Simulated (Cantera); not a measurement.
Source: NASA polynomial tables (part measured, part estimated), evaluated in Cantera. Values are per mole of reaction as written; species without (g) are pure solids or liquids, kept so even where they would boil at 1 bar.

2 Si₂N₂O → 4 Si + 3 N(g) + NO₂(g)

| T (K) | ΔH° (kJ) | ΔS° (J/K) | ΔG° (kJ) | log10 K | condensed phases |
|---|---|---|---|---|---|
| 300 | 3347.2 | 683.5 | 3142.2 | -547.10 | Si₂N₂O(s), Si(s) |
| 1375 | 3338.3 | 680.4 | 2402.7 | -91.28 | Si₂N₂O(s), Si(s) |
| 1450 | 3336.7 | 679.3 | 2351.8 | -84.72 | Si₂N₂O(s), Si(s) |
| 1525 | [?] | [?] | [?] | [?] | Si₂N₂O(s), Si(s) |
| 1600 | 3333.4 | 677.1 | 2250.0 | -73.45 | Si₂N₂O(s), Si(s) |
| 1675 | [?] | [?] | [?] | [?] | Si₂N₂O(s), Si(s) |
| 1750 | 3530.2 | 793.5 | 2141.5 | -63.92 | Si₂N₂O(s), Si(l) |
| 1825 | [?] | [?] | [?] | [?] | Si₂N₂O(s), Si(l) |
| 1900 | [?] | [?] | [?] | [?] | Si₂N₂O(s), Si(l) |

Question: Fill in the missing entries.

Answer: 
- 1525, ΔH° (kJ): 3335.1
- 1525, ΔS° (J/K): 678.2
- 1525, ΔG° (kJ): 2300.8
- 1525, log10 K: -78.81
- 1675, ΔH° (kJ): 3331.6
- 1675, ΔS° (J/K): 676.0
- 1675, ΔG° (kJ): 2199.3
- 1675, log10 K: -68.58
- 1825, ΔH° (kJ): 3527.6
- 1825, ΔS° (J/K): 792.1
- 1825, ΔG° (kJ): 2082.0
- 1825, log10 K: -59.59
- 1900, ΔH° (kJ): 3524.9
- 1900, ΔS° (J/K): 790.6
- 1900, ΔG° (kJ): 2022.7
- 1900, log10 K: -55.61
